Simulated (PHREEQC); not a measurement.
PHREEQC input (Pitzer model, pitzer.dat):

```
SOLUTION 1
  temp 25
  units mmol/kgw
  pH 7 charge
  S(6) 1.1
  Na 8.7
  B 15.2
  Cl 0.21
  K 0.21
  C(4) 1 CO2(g) -1
END
```

Output (species under 1e-08 mol/kgw left out):

```
Initial solution 1.

-----------------------------Solution composition------------------------------

	Elements           Molality       Moles

	B                 1.520e-02   1.520e-02
	C(4)              9.855e-03   9.855e-03  Equilibrium with CO2(g)
	Cl                2.100e-04   2.100e-04
	K                 2.100e-04   2.100e-04
	Na                8.700e-03   8.700e-03
	S(6)              1.100e-03   1.100e-03

----------------------------Description of solution----------------------------

                                       pH  =   6.600      Charge balance
                                       pe  =   4.000
    Specific Conductance (µS/cm,  25°C)  = 854
                        Density (g/cm³)  =   0.99797
                               Volume (L)  =   1.00385
                        Activity of water  =   0.999
                 Ionic strength (mol/kgw)  =   1.001e-02
                       Mass of water (kg)  =   1.000e+00
                 Total alkalinity (eq/kg)  =   6.500e-03
                       Total CO2 (mol/kg)  =   9.855e-03
                       Temperature (°C)  =  25.00
                  Electrical balance (eq)  =   2.559e-12
 Percent error, 100*(Cat-|An|)/(Cat+|An|)  =   0.00
                               Iterations  =  10
                         Gamma iterations  =   3
                      Osmotic coefficient  =   0.98764
                         Density of water  =   0.99704
                                  Total H  = 1.110645e+02
                                  Total O  = 5.558242e+01

----------------------------Distribution of species----------------------------

                                                    MacInnes  MacInnes
                                MacInnes       Log       Log       Log    mole V
   Species          Molality    Activity  Molality  Activity     Gamma  cm³/mol

   H+              2.835e-07   2.511e-07    -6.547    -6.600    -0.053      0.00
   OH-             4.486e-08   4.028e-08    -7.348    -7.395    -0.047     -4.03
   H2O             5.551e+01   9.994e-01     1.744    -0.000     0.000     18.07
B             1.520e-02
   B(OH)3          1.516e-02   1.513e-02    -1.819    -1.820    -0.001     39.23
   B(OH)4-         3.887e-05   3.474e-05    -4.410    -4.459    -0.049     (0)
   B3O3(OH)4-      4.690e-07   4.098e-07    -6.329    -6.387    -0.059     (0)
C(4)          9.855e-03
   HCO3-           6.457e-03   6.165e-03    -2.190    -2.210    -0.020     24.83
   CO2             3.396e-03   3.401e-03    -2.469    -2.468     0.001     34.43
   CO3-2           1.757e-06   1.124e-06    -5.755    -5.949    -0.194     -3.49
Cl            2.100e-04
   Cl-             2.100e-04   1.892e-04    -3.678    -3.723    -0.045     18.14
K             2.100e-04
   K+              2.100e-04   1.860e-04    -3.678    -3.730    -0.053      9.07
Na            8.700e-03
   Na+             8.700e-03   8.088e-03    -2.060    -2.092    -0.032     -1.38
S(6)          1.100e-03
   SO4-2           1.100e-03   7.000e-04    -2.959    -3.155    -0.196     14.72
   HSO4-           1.863e-08   1.675e-08    -7.730    -7.776    -0.046     40.34

------------------------------Saturation indices-------------------------------

  Phase               SI** log IAP   log K(298 K,   1 atm)

  Arcanite         -8.74    -10.62   -1.88  K2SO4
  Borax           -10.73      1.73   12.46  Na2(B4O5(OH)4):8H2O
  Boric_acid,s     -1.79     -1.82   -0.03  B(OH)3
  Burkeite        -24.04    -24.81   -0.77  Na6CO3(SO4)2
  CO2(g)           -1.00     -2.47   -1.47  CO2	 Pressure   0.1 atm, phi 0.999
  Glaserite       -15.79    -19.59   -3.80  NaK3(SO4)2
  H2O(g)           -1.50     -0.00    1.50  H2O
  Halite           -7.40     -5.82    1.58  NaCl
  K2B4O7:4H2O     -15.45     -1.54   13.91  K2B4O7:4H2O
  Kalicinite       -6.34    -16.28   -9.94  KHCO3
  KB5O8:4H2O      -10.90     -6.23    4.67  KB5O8:4H2O
  Mirabilite       -6.10     -7.34   -1.24  Na2SO4:10H2O
  Misenite        -80.72    -91.53  -10.81  K8H6(SO4)7
  NaB5O8:5H2O     -10.49     -4.59    5.89  NaB5O8:5H2O
  NaBO2:4H2O       -6.88      2.69    9.57  NaBO2:4H2O
  Nahcolite        -3.90    -14.64  -10.74  NaHCO3
  Natron           -9.31    -10.14   -0.82  Na2CO3:10H2O
  Sylvite          -8.35     -7.45    0.90  KCl
  Thenardite       -7.04     -7.34   -0.30  Na2SO4
  Trona           -13.39    -24.78  -11.38  Na3H(CO3)2:2H2O

**For a gas, SI = log10(fugacity). Fugacity = pressure * phi / 1 atm.
  For ideal gases, phi = 1.
```

This is a speciation only: nothing precipitates in the calculation. Rows of some solids may be left out of the saturation table. The pe isn't typed and stays at its default of 4, so the indices of metals, sulfur and redox gases mean little.
